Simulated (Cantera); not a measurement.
Standard-state values (1 bar) from the NASA 1993 polynomials, evaluated with Cantera. Values are per mole of reaction as written; species without (g) are pure solids or liquids, kept so even where they would boil at 1 bar.

Question: Between 398 and 598 K, where is each reaction favourable under standard conditions?
- Ni3S2 + 3 NiS2 = 2 Ni3S4

Answer: 
- Ni3S2 + 3 NiS2 = 2 Ni3S4: ΔG° is -1 kJ at 398 K and -7 kJ at 598 K; it stays negative (K > 1). ΔH° is 15 kJ and ΔS° 36 J/K at 598 K.
